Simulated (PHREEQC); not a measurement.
0.67 g of hydrous ferric oxide (600 m²/g; 0.2 weak and 0.005 strong sites per Fe, Dzombak-Morel constants, diffuse double layer) in 1 kg of water with 0.05 mol/kgw of an inert sodium salt and 4.9e-06 mol NaAsO2, at 25 °C; the pH is set by adding NaOH or the inert anion's acid. The system is closed to oxygen. CO2 from the air is kept out. Nothing may precipitate in this run.

The numbers come from PHREEQC with the ion-association model, wateq4f.dat.

```
pH    As sorbed (%)  surface charge σ (C/m²)  surface potential ψ (mV)
----  -------------  -----------------------  ------------------------
3              93.2                    0.356                       169
3.75           98.2                    0.316                       163
4.12           98.9                    0.281                       157
4.88           99.4                    0.194                       138
5.25           99.5                    0.154                       127
6              99.6                    0.089                        99
6.75           99.7                    0.045                        67
7.12           99.7                    0.030                        50
7.88           99.6                    0.006                        12
8.25           99.6                   -0.004                        -7
9              99.4                   -0.026                       -45
```

Species that the database lacks are ignored. The oxide is taken as insoluble; below pH 4 it would dissolve.
